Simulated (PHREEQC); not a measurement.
PHREEQC input (ion-association model, wateq4f.dat):

```
SOLUTION 1
  temp 25
  units mol/kgw
  pH 7 charge
  F 0.3679
  Si 0.061
  N(-3) 0.122
  As(5) 0.00021
END
```

Output (species under 1e-10 mol/kgw left out):

```
Initial solution 1.

-----------------------------Solution composition------------------------------

	Elements           Molality       Moles

	As(5)             2.100e-04   2.100e-04
	F                 3.679e-01   3.679e-01
	N(-3)             1.220e-01   1.220e-01
	Si                6.100e-02   6.100e-02

----------------------------Description of solution----------------------------

                                       pH  =   2.945      Charge balance
                                       pe  =   4.000
                        Activity of water  =   0.997
                 Ionic strength (mol/kgw)  =   1.839e-01
                       Mass of water (kg)  =   1.000e+00
                 Total alkalinity (eq/kg)  =  -2.461e-01
                       Temperature (°C)  =  25.00
                  Electrical balance (eq)  =   3.024e-13
 Percent error, 100*(Cat-|An|)/(Cat+|An|)  =   0.00
                               Iterations  =  10
                                  Total H  = 1.115068e+02
                                  Total O  = 5.550900e+01

----------------------------Distribution of species----------------------------

                                               Log       Log       Log    mole V
   Species          Molality    Activity  Molality  Activity     Gamma  cm³/mol

   H+              1.418e-03   1.136e-03    -2.848    -2.945    -0.096      0.00
   H2O             5.551e+01   9.968e-01     1.744    -0.001     0.000     18.07
As(5)         2.100e-04
   H2AsO4-         1.806e-04   1.354e-04    -3.743    -3.868    -0.125     (0)
   H3AsO4          2.941e-05   3.068e-05    -4.532    -4.513     0.018     (0)
   HAsO4-2         2.608e-08   8.251e-09    -7.584    -8.084    -0.500     (0)
F             3.679e-01
   SiF6-2          6.051e-02   1.856e-02    -1.218    -1.731    -0.513     (0)
   HF              2.546e-03   2.656e-03    -2.594    -2.576     0.018     (0)
   F-              2.185e-03   1.559e-03    -2.661    -2.807    -0.146     (0)
   HF2-            2.227e-05   1.589e-05    -4.652    -4.799    -0.146     (0)
   H2F2            1.762e-05   1.838e-05    -4.754    -4.736     0.018     (0)
N(-3)         1.220e-01
   NH4+            1.220e-01   9.150e-02    -0.914    -1.039    -0.125     (0)
   NH3             4.592e-08   4.592e-08    -7.338    -7.338     0.000     (0)
Si            6.100e-02
   SiF6-2          6.051e-02   1.856e-02    -1.218    -1.731    -0.513     (0)
   H4SiO4          4.851e-04   5.061e-04    -3.314    -3.296     0.018     (0)

------------------------------Saturation indices-------------------------------

  Phase               SI** log IAP   log K(298 K,   1 atm)

  As2O5(cr)       -17.25     -9.02    8.23  As2O5
  Chalcedony        0.26     -3.29   -3.55  SiO2
  Cristobalite      0.29     -3.29   -3.59  SiO2
  H2(g)           -13.89    -17.04   -3.15  H2
  H2O(g)           -1.51     -0.00    1.51  H2O
  NH3(g)           -9.11     -7.34    1.77  NH3
  O2(g)           -55.41    -58.30   -2.89  O2
  Quartz            0.69     -3.29   -3.98  SiO2
  Silicagel        -0.27     -3.29   -3.02  SiO2
  SiO2(a)          -0.58     -3.29   -2.71  SiO2

**For a gas, SI = log10(fugacity). Fugacity = pressure * phi / 1 atm.
  For ideal gases, phi = 1.
```

This is a speciation only: nothing precipitates in the calculation. The solution is supersaturated, for example in Quartz (slow to form), Chalcedony (slow to form), so a real one may precipitate; this is no full list. SiF6-2 is the database's only silicon fluoride. Rows of some solids may be left out of the saturation table. The pe isn't typed and stays at its default of 4, so the indices of metals, sulfur and redox gases mean little.
